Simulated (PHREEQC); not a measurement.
Predominance of As at 25 °C: total As 0.003 mol/kgw, in an inert sodium salt; pH is set by adding NaOH or an inert acid, and the ionic strength runs from 0.0100 to 0.16 mol/kgw over the map. No CO2 enters from the air. The second axis is pe, inside the stability field of water, with full redox equilibrium. Only these solids could form: Arsenolite, As_native.  Each point names the form that holds most of the As.

All values are PHREEQC results (ion-association model, wateq4f.dat), not measurements.

### Question
At pe = -3, how does the predominant form change with pH (grid from 4 to 13, step 1)?

### Answer
As_native (solid) at pH 4 to 6; H3AsO3 (aq) at pH 7 to 8; HAsO4-2 at pH 9 to 11; AsO4-3 at pH 12 to 13.

### Question
At pe = 16, how does the predominant form change with pH (grid from 1 to 4, step 1)?

### Answer
H3AsO4 (aq) at pH 1 to 2; H2AsO4- at pH 3 to 4.

Phases and species missing from the database can't appear, and slow reactions may keep a real system off this map.
